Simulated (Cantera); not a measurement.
Input: 1 mol CH₃SiH₃, a varied amount of HCl, 1.1 mol H₂, at 0.290 bar.

Points: T (K) = 1175, 1325, 1475, 1625, 1775, 1925, 2075, 2225, 2375; n(HCl) (mol) = 0.39, 0.48, 0.59, 0.72, 0.89, 1.1, 1.3, 1.6, 2, 2.5, 3, 3.7.

Cantera's Mixture.equilibrate('TP', solver="vcs", rtol=1e-11, max_steps=5000) on the NASA tables stopped like this:

```
ERROR: FAILURE its = 5001!

*******************************************************************************
CanteraError thrown by MultiPhase::equilibrate:
VCS solver failed. Return code: -1
*******************************************************************************
```

Q: What got this run through?

A: This is not unique; one that fits is The failure is numerical, not chemical. The same input converged with solver="gibbs", rtol=1e-10, max_steps=50000, and the result passed a check of the equilibrium conditions:
```
   1175       0.39  SiC(b)
   1175       0.48  SiC(b)
   1175       0.59  SiC(b)
   1175       0.72  C(gr) + SiC(b)
   1175       0.89  C(gr) + SiC(b)
   1175        1.1  C(gr) + SiC(b)
   1175        1.3  C(gr) + SiC(b)
   1175        1.6  C(gr) + SiC(b)
   1175          2  C(gr) + SiC(b)
   1175        2.5  C(gr) + SiC(b)
   1175          3  C(gr) + SiC(b)
   1175        3.7  C(gr) + SiC(b)
   1325       0.39  SiC(b)
   1325       0.48  SiC(b)
   1325       0.59  SiC(b)
   1325       0.72  SiC(b)
   1325       0.89  C(gr) + SiC(b)
   1325        1.1  C(gr) + SiC(b)
   1325        1.3  C(gr) + SiC(b)
   1325        1.6  C(gr) + SiC(b)
   1325          2  C(gr) + SiC(b)
   1325        2.5  C(gr) + SiC(b)
   1325          3  C(gr) + SiC(b)
   1325        3.7  C(gr) + SiC(b)
   1475       0.39  SiC(b)
   1475       0.48  SiC(b)
   1475       0.59  SiC(b)
   1475       0.72  C(gr) + SiC(b)
   1475       0.89  C(gr) + SiC(b)
   1475        1.1  C(gr) + SiC(b)
   1475        1.3  C(gr) + SiC(b)
   1475        1.6  C(gr) + SiC(b)
   1475          2  C(gr) + SiC(b)
   1475        2.5  C(gr) + SiC(b)
   1475          3  C(gr) + SiC(b)
   1475        3.7  C(gr) + SiC(b)
   1625       0.39  SiC(b)
   1625       0.48  C(gr) + SiC(b)
   1625       0.59  C(gr) + SiC(b)
   1625       0.72  C(gr) + SiC(b)
   1625       0.89  C(gr) + SiC(b)
   1625        1.1  C(gr) + SiC(b)
   1625        1.3  C(gr) + SiC(b)
   1625        1.6  C(gr) + SiC(b)
   1625          2  C(gr) + SiC(b)
   1625        2.5  C(gr) + SiC(b)
   1625          3  C(gr) + SiC(b)
   1625        3.7  C(gr) + SiC(b)
   1775       0.39  C(gr) + SiC(b)
   1775       0.48  C(gr) + SiC(b)
   1775       0.59  C(gr) + SiC(b)
   1775       0.72  C(gr) + SiC(b)
   1775       0.89  C(gr) + SiC(b)
   1775        1.1  C(gr) + SiC(b)
   1775        1.3  C(gr) + SiC(b)
   1775        1.6  C(gr) + SiC(b)
   1775          2  C(gr) + SiC(b)
   1775        2.5  C(gr) + SiC(b)
   1775          3  C(gr) + SiC(b)
   1775        3.7  C(gr) + SiC(b)
   1925       0.39  SiC(b)
   1925       0.48  C(gr) + SiC(b)
   1925       0.59  C(gr) + SiC(b)
   1925       0.72  C(gr) + SiC(b)
   1925       0.89  C(gr) + SiC(b)
   1925        1.1  C(gr) + SiC(b)
   1925        1.3  C(gr) + SiC(b)
   1925        1.6  C(gr) + SiC(b)
   1925          2  C(gr) + SiC(b)
   1925        2.5  C(gr) + SiC(b)
   1925          3  C(gr) + SiC(b)
   1925        3.7  C(gr) + SiC(b)
   2075       0.39  SiC(b)
   2075       0.48  SiC(b)
   2075       0.59  C(gr) + SiC(b)
   2075       0.72  C(gr) + SiC(b)
   2075       0.89  C(gr) + SiC(b)
   2075        1.1  C(gr) + SiC(b)
   2075        1.3  C(gr) + SiC(b)
   2075        1.6  C(gr) + SiC(b)
   2075          2  C(gr) + SiC(b)
   2075        2.5  C(gr) + SiC(b)
   2075          3  C(gr) + SiC(b)
   2075        3.7  C(gr) + SiC(b)
   2225       0.39  SiC(b)
   2225       0.48  SiC(b)
   2225       0.59  SiC(b)
   2225       0.72  C(gr) + SiC(b)
   2225       0.89  C(gr) + SiC(b)
   2225        1.1  C(gr) + SiC(b)
   2225        1.3  C(gr) + SiC(b)
   2225        1.6  C(gr) + SiC(b)
   2225          2  C(gr) + SiC(b)
   2225        2.5  C(gr) + SiC(b)
   2225          3  C(gr) + SiC(b)
   2225        3.7  C(gr) + SiC(b)
   2375       0.39  SiC(b)
   2375       0.48  SiC(b)
   2375       0.59  SiC(b)
   2375       0.72  SiC(b)
   2375       0.89  C(gr) + SiC(b)
   2375        1.1  C(gr) + SiC(b)
   2375        1.3  C(gr) + SiC(b)
   2375        1.6  C(gr) + SiC(b)
   2375          2  C(gr) + SiC(b)
   2375        2.5  C(gr) + SiC(b)
   2375          3  C(gr) + SiC(b)
   2375        3.7  C(gr) + SiC(b)
```

The gas is ideal and each condensed phase is pure. The feed counts by its element totals alone. The tables' values for SiCl3 are old estimates.
